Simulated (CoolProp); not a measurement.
n-dodecane at 298.15 K and 0.36 MPa flows at 0.53 m/s in a round tube of 20 mm bore and 0.25 µm roughness, fully developed (64/Re and Nu = 3.66 if laminar; Colebrook and Gnielinski if turbulent). Each further row changes one setting.

Computed with CoolProp (reference Helmholtz-energy equation of state, Lemmon 2004). It is a short technical equation, of lower accuracy than the large ones.

```json
[
 {"case": "as stated", "Reynolds number": "5800", "Darcy friction factor": "0.0359", "pressure drop (Pa/m)": "…", "heat-transfer coefficient (W/(m² K))": "…", "mass flow (kg/h)": "447"},
 {"case": "velocity 1.06 m/s", "Reynolds number": "11600", "Darcy friction factor": "0.0297", "pressure drop (Pa/m)": "623", "heat-transfer coefficient (W/(m² K))": "…", "mass flow (kg/h)": "…"},
 {"case": "diameter 40 mm", "Reynolds number": "11600", "Darcy friction factor": "0.0297", "pressure drop (Pa/m)": "…", "heat-transfer coefficient (W/(m² K))": "467", "mass flow (kg/h)": "1790"}
]
```

Q: Complete the blanks.

A: 
- as stated, pressure drop (Pa/m): 188
- as stated, heat-transfer coefficient (W/(m² K)): 471
- velocity 1.06 m/s, heat-transfer coefficient (W/(m² K)): 935
- velocity 1.06 m/s, mass flow (kg/h): 894
- diameter 40 mm, pressure drop (Pa/m): 77.8

Viscosity comes from a separate model (Huber 2004). Thermal conductivity comes from a separate model (Huber 2004).
